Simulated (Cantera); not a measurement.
A perfectly stirred reactor is fed with C₂H₄ : O₂ : N₂ = 1 : 3 : 17.7 (molar parts), at 1200 Torr; it is adiabatic with a 675 K inlet, and is followed from long to short residence time, starting on the burning branch (τ in s: 0.099, 0.042, 0.018, 0.0078, 0.0033, 0.0014, 0.00061, 0.00026, 0.00011, 4.7e-05, 2e-05, 8.6e-06).

Detailed kinetics in Cantera: GRI-Mech 3.0 (53 species, 325 reactions). GRI-Mech 3.0 was tuned for natural gas; its chemistry of ethylene as a main component is partial and can be far from experiment.

**Question.** What does this change do: inlet temperature 675 to 748 K?

**Answer.** 
| quantity | before | after |
|---|---|---|
| blow-out, bracketed by the residence times tried | burning at 47.0 µs, out at 20.0 µs | burning at 47.0 µs, out at 20.0 µs |
| x(C₂H₄) at τ = 99.0 ms | 1.35e-6 | 1.09e-6 |
| x(O₂) at τ = 99.0 ms | 0.00501 | 0.00541 |
| x(H₂O) at τ = 99.0 ms | 0.0882 | 0.0878 |
| x(CO₂) at τ = 99.0 ms | 0.0816 | 0.0804 |
| x(NO) at τ = 99.0 ms | 0.000802 | 0.00111 |
| x(C₂H₄) at τ = 0.610 ms | 4.97e-5 | 4.40e-5 |
| x(O₂) at τ = 0.610 ms | 0.0159 | 0.0162 |
| x(H₂O) at τ = 0.610 ms | 0.0779 | 0.0774 |
| x(CO₂) at τ = 0.610 ms | 0.0622 | 0.0612 |
| x(NO) at τ = 0.610 ms | 0.000149 | 0.000174 |

**Question.** What does this change do: pressure from 1200 Torr to 750 Torr?

**Answer.** 
| quantity | before | after |
|---|---|---|
| blow-out, bracketed by the residence times tried | burning at 47.0 µs, out at 20.0 µs | burning at 0.110 ms, out at 47.0 µs |
| x(C₂H₄) at τ = 99.0 ms | 1.35e-6 | 1.66e-6 |
| x(O₂) at τ = 99.0 ms | 0.00501 | 0.00614 |
| x(H₂O) at τ = 99.0 ms | 0.0882 | 0.0873 |
| x(CO₂) at τ = 99.0 ms | 0.0816 | 0.0794 |
| x(NO) at τ = 99.0 ms | 0.000802 | 0.000783 |
| x(C₂H₄) at τ = 0.610 ms | 4.97e-5 | 6.44e-5 |
| x(O₂) at τ = 0.610 ms | 0.0159 | 0.0182 |
| x(H₂O) at τ = 0.610 ms | 0.0779 | 0.0749 |
| x(CO₂) at τ = 0.610 ms | 0.0622 | 0.0585 |
| x(NO) at τ = 0.610 ms | 0.000149 | 0.000106 |
